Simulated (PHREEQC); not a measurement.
PHREEQC input (ion-association model, wateq4f.dat):

```
SOLUTION_MASTER_SPECIES
  Tma  Tma+  0  Tma  74.145  # tetramethylammonium, taken as a free cation
SOLUTION_SPECIES
  Tma+ = Tma+
    -log_k 0
    -gamma 4.0 0
SOLUTION 1
  temp 60
  units mmol/kgw
  pH 7 charge
  F 25.9
  Tma 18
  Cl 0.034
END
```

Output:

```
Initial solution 1.

-----------------------------Solution composition------------------------------

	Elements           Molality       Moles

	Cl                3.400e-05   3.400e-05
	F                 2.590e-02   2.590e-02
	Tma               1.800e-02   1.800e-02

----------------------------Description of solution----------------------------

                                       pH  =   3.794      Charge balance
                                       pe  =   4.000
                        Activity of water  =   0.999
                 Ionic strength (mol/kgw)  =   1.818e-02
                       Mass of water (kg)  =   1.000e+00
                 Total alkalinity (eq/kg)  =  -7.934e-03
                       Temperature (°C)  =  60.00
                  Electrical balance (eq)  =  -8.393e-13
 Percent error, 100*(Cat-|An|)/(Cat+|An|)  =  -0.00
                               Iterations  =   8
                                  Total H  = 1.110204e+02
                                  Total O  = 5.550622e+01

----------------------------Distribution of species----------------------------

                                               Log       Log       Log    mole V
   Species          Molality    Activity  Molality  Activity     Gamma  cm³/mol

   H+              1.812e-04   1.606e-04    -3.742    -3.794    -0.052      0.00
   OH-             6.687e-10   5.776e-10    -9.175    -9.238    -0.064     (0)
   H2O             5.551e+01   9.993e-01     1.744    -0.000     0.000     18.32
Cl            3.400e-05
   Cl-             3.400e-05   2.939e-05    -4.469    -4.532    -0.063     (0)
F             2.590e-02
   F-              1.759e-02   1.520e-02    -1.755    -1.818    -0.064     (0)
   HF              7.130e-03   7.160e-03    -2.147    -2.145     0.002     (0)
   HF2-            5.536e-04   4.782e-04    -3.257    -3.320    -0.064     (0)
   H2F2            3.476e-05   3.491e-05    -4.459    -4.457     0.002     (0)
H(0)          2.662e-19
   H2              1.331e-19   1.336e-19   -18.876   -18.874     0.002     (0)
O(0)          0.000e+00
   O2              0.000e+00   0.000e+00   -44.526   -44.524     0.002     (0)
Tma           1.800e-02
   Tma+            1.800e-02   1.559e-02    -1.745    -1.807    -0.062     (0)

------------------------------Saturation indices-------------------------------

  Phase               SI** log IAP   log K(333 K,   1 atm)

  H2(g)           -15.59    -18.87   -3.29  H2
  H2O(g)           -0.70     -0.00    0.70  H2O
  O2(g)           -41.46    -44.52   -3.06  O2

**For a gas, SI = log10(fugacity). Fugacity = pressure * phi / 1 atm.
  For ideal gases, phi = 1.
```

No solid was allowed to form. Species that the database lacks are ignored. (CH3)4N+ isn't in the database: it is added as a free cation with an ion size of 4 Å. Away from 25 °C the constants follow the database's enthalpies or fits; those with neither stay at their 25 °C values. Rows of some solids may be left out of the saturation table. The pe isn't typed and stays at its default of 4, so the indices of metals, sulfur and redox gases mean little. Solids whose constants lack an enthalpy keep their 25 °C log K in the table.
